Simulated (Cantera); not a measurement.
A Cantera script and what it prints.

```python
import numpy as np
import cantera as ct

gas_names = """
    Li N2O N
""".split()
cond_names = """
    Li2O(s) Li2O(L)
""".split()


# ... load() reads the species with a 1 bar reference pressure and builds the phases ...
species = {s.name: s for s in load("nasa_gas.yaml", gas_names) + load("nasa_condensed.yaml", cond_names)}
# Each term lists the table entries of one substance; the one whose range holds T is used.
reactions = {
    '2 Li(g) + N2O(g) = Li2O + 2 N(g)':
        [(-2, ['Li']), (-1, ['N2O']), (1, ['Li2O(s)', 'Li2O(L)']), (2, ['N'])],
}


def pick(names, T):
    return next(species[n] for n in names if species[n].thermo.min_temp <= T <= species[n].thermo.max_temp)


results = []
for label, terms in reactions.items():
    print(label)
    print("     T/K   dH/kJ  dS/(J/K)   dG/kJ   log10 K")
    for T in [2848, 2898, 2948, 2998]:
        used = [(nu, pick(names, T)) for nu, names in terms]
        dH = sum(nu * s.thermo.h(T) for nu, s in used) / 1e6
        dS = sum(nu * s.thermo.s(T) for nu, s in used) / 1e3
        dG = dH - T * dS / 1e3
        logK = -dG * 1e6 / (ct.gas_constant * T * np.log(10))
        results.append((label, T, dH, dS, dG, logK, [s.name for _, s in used]))
        print(f"{T:8g} {dH:8.1f} {dS:8.1f} {dG:8.1f} {logK:8.2f}")
```

Result:

```
2 Li(g) + N2O(g) = Li2O + 2 N(g)
     T/K   dH/kJ  dS/(J/K)   dG/kJ   log10 K
    2848     91.7    -53.8    244.9    -4.49
    2898     93.5    -53.2    247.5    -4.46
    2948     95.3    -52.6    250.2    -4.43
    2998     97.0    -52.0    252.8    -4.40
```

Cantera with NASA thermochemical tables; ideal gases at 1 bar, condensed phases pure. Condensed species are held in their standard states even where they would react or evaporate.
